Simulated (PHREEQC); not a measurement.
Synthetic water in mg/L, 25 °C, pH 2.63, pe 11.9: Na 2260; K 3.02; Ca 255; Mg 64.9; Cl 551; S(6) as SO4 5110; Zn 55.5; Al 15.9; Cd 11.6; N(5) as NO3 38.9; Ba 2.75; Br 31.3.

Valence states are taken as typed.

Model: ion-association model, phreeqc.dat, run in PHREEQC.

Each row changes one thing in this solution. No solid was allowed to form.

| case | ionic strength (mol/kgw) | Na+ (mol/kgw) | SO4-2 (mol/kgw) | NaSO4- (mol/kgw) | HSO4- (mol/kgw) | Ca+2 (mol/kgw) | SI of Gypsum (CaSO4:2H2O) | SI of Halite (NaCl) |
|---|---|---|---|---|---|---|---|---|
| as made | 0.150 | 0.0933 | 0.0385 | 0.00584 | 0.00375 | 0.00364 | -0.22 | -4.66 |
| Na from 2260 to 6780 mg/L | 0.242 | 0.286 | (withheld) | 0.0132 | (withheld) | (withheld) | -0.34 | -4.20 |
| temperature from 25 to 50 °C at the same typed pH | 0.145 | 0.0931 | 0.0356 | 0.00602 | 0.00614 | (withheld) | -0.25 | -4.68 |

Task: What belongs in the gaps?

Result: 
- Na from 2260 to 6780 mg/L, SO4-2 (mol/kgw): 0.0336
- Na from 2260 to 6780 mg/L, HSO4- (mol/kgw): 0.00282
- Na from 2260 to 6780 mg/L, Ca+2 (mol/kgw): 0.00435
- temperature from 25 to 50 °C at the same typed pH, Ca+2 (mol/kgw): 0.00358

Some of these states are supersaturated (in Barite, for instance). Away from 25 °C the constants follow the database's enthalpies or fits; those with neither stay at their 25 °C values.
